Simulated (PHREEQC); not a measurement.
Dissolve 12 mmol/kgw Sr(OH)2, 3.4 mmol/kgw Fe(NO3)3 and 17 mmol/kgw Na2SO4 at 30 °C. Closed to the air; pH follows from the charge balance.

The numbers come from PHREEQC with the ion-association model, wateq4f.dat.

```json
{
 "pH": "11.75",
 "ionic_strength": "0.0702 mol/kgw",
 "total_alkalinity": "17.2 meq/kg"
}
```

```json
[
 {"species": "Na+", "molality": "0.0331", "activity": "0.0266", "log γ": "-0.096"},
 {"species": "SO4-2", "molality": "0.0124", "activity": "0.00515", "log γ": "-0.383"},
 {"species": "OH-", "molality": "0.0103", "activity": "0.00808", "log γ": "-0.104"},
 {"species": "NO3-", "molality": "0.0102", "activity": "0.00795", "log γ": "-0.108"},
 {"species": "Sr+2", "molality": "0.00818", "activity": "0.00353", "log γ": "-0.365"},
 {"species": "SrSO4", "molality": "0.00369", "activity": "0.00376", "log γ": "0.007"},
 {"species": "Fe(OH)4-", "molality": "0.00340", "activity": "0.00274", "log γ": "-0.093"},
 {"species": "NaSO4-", "molality": "0.000876", "activity": "0.000708", "log γ": "-0.093"},
 {"species": "SrOH+", "molality": "0.000126", "activity": "0.000101", "log γ": "-0.095"},
 {"species": "Fe(OH)3", "molality": "4.35e-6", "activity": "4.42e-6", "log γ": "0.007"}
]
```

This is a speciation only: nothing precipitates in the calculation. Examples of supersaturated solids here: Celestite, Fe(OH)3(a). Others may be too.
